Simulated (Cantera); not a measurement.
Input (Python, Cantera) and output of one run.

```python
import numpy as np
import cantera as ct

gas_names = """
    C CF CF2 CF3 CF4 C2 C2F2 C2F4 C3 C4 C5 F F2
""".split()
cond_names = """
    C(gr)
""".split()


# ... load() reads the species with a 1 bar reference pressure and builds the phases ...
atoms = {
    'c-C4F8': {'C': 4, 'F': 8},
}
top_T = {'C(gr)': 4500}  # K; cautious upper limits of use, not melting points


# ... equilibrate(T, P, feed) seeds the gas with the atoms and calls Mixture.equilibrate('TP', solver="vcs", rtol=1e-11, max_steps=5000) ...
results = []
feed = {'c-C4F8': 1}  # mol
T = 1200  # K
P = 400  # Pa
mix = equilibrate(T, P, feed)
results.append((T, P, feed, dict(zip(mix.species_names, mix.species_moles))))
print(gas.report(threshold=1e-06))
for i in range(1, mix.n_phases):
    print(f"{mix.phase(i).name:16s} {mix.phase_moles(i):12.5e} mol")
```

It prints:

```
       temperature   1200 K
          pressure   400 Pa
           density   0.0035282 kg/m^3
  mean mol. weight   88.004 kg/kmol
   phase of matter   gas

                          1 kg             1 kmol
                     ---------------   ---------------
          enthalpy        -9.689e+06       -8.5267e+08  J
   internal energy       -9.8023e+06       -8.6265e+08  J
           entropy            4831.8        4.2522e+05  J/K
    Gibbs function       -1.5487e+07       -1.3629e+09  J
 heat capacity c_p            1147.7          1.01e+05  J/K
 heat capacity c_v            1053.2             92685  J/K

                      mass frac. Y      mole frac. X     chem. pot. / RT
                     ---------------   ---------------   ---------------
               CF2        1.3885e-06        2.4435e-06           -69.202
               CF3        1.0261e-06        1.3086e-06            -102.9
               CF4                 1                 1            -136.6
     [  +10 minor]        4.7246e-08        2.1847e-07

C(gr)             2.00000e+00 mol
```

Method: chemical equilibrium by Gibbs-energy minimisation in Cantera with the NASA 1993 tables (ideal gas, pure condensed phases). The feed counts by its element totals alone. Gases not in the tables: C2F6 and larger saturated fluorocarbons.
